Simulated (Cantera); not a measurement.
# Dilute partial oxidation

A perfectly stirred reactor is fed with C2H4 : O2 : N2 = 0.023 : 0.017 : 1 (molar parts), at 0.888 atm; it is held at 1325 K, and followed from long to short residence time.

Detailed kinetics in Cantera: GRI-Mech 3.0 (53 species, 325 reactions). GRI-Mech 3.0 was tuned for natural gas; its chemistry of ethylene as a main component is partial and can be far from experiment. GRI-Mech 3.0 stops at C3 and has no aromatics, soot or wall deposition, so with more carbon than oxygen in the feed, carbon stays in small species such as C2H2 where larger ones or solid carbon would form.

```csv
τ (s),x C2H4,x O2,x CH2,x CO,x H,x H2O
0.72,0.00103,0.000514,2.36e-8,0.0182,6.33e-6,0.00872
0.33,0.00134,0.000717,4.66e-8,0.0182,8.99e-6,0.00869
0.15,0.00181,0.000993,9.10e-8,0.0181,1.26e-5,0.00853
0.068,0.00249,0.00137,1.72e-7,0.0179,1.75e-5,0.00824
0.031,0.00345,0.00186,3.11e-7,0.0175,2.37e-5,0.00784
0.014,0.00474,0.00252,5.35e-7,0.0169,3.17e-5,0.00736
0.0063,0.00636,0.00340,8.67e-7,0.0158,4.20e-5,0.00680
0.0029,0.00818,0.00451,1.30e-6,0.0144,5.48e-5,0.00620
0.0013,0.0102,0.00596,1.89e-6,0.0124,7.19e-5,0.00548
0.00059,0.0123,0.00766,2.59e-6,0.0100,9.36e-5,0.00463
```
x: mole fraction; the columns are a selection and need not sum to one.
